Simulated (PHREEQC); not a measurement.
0.38 g of hydrous ferric oxide (600 m²/g; 0.2 weak and 0.005 strong sites per Fe, Dzombak-Morel constants, diffuse double layer) in 1 kg of water with 0.1 mol/kgw of an inert sodium salt and 1.8e-05 mol NaAsO2, 0.00016 mol NaF and 9.4e-06 mol Na2HAsO4, at 25 °C; the pH is set by adding NaOH or the inert anion's acid. The system is closed to oxygen. CO2 from the air is kept out. Nothing may precipitate in this run.

The series has 17 steps of pH, from 4 to 10.

Equilibrium calculation in PHREEQC: ion-association model, wateq4f.dat.

Task: Near which pH is half of the F sorbed, and on which side is more sorbed?

Result: Near pH 5.5, with more sorbed at lower pH.
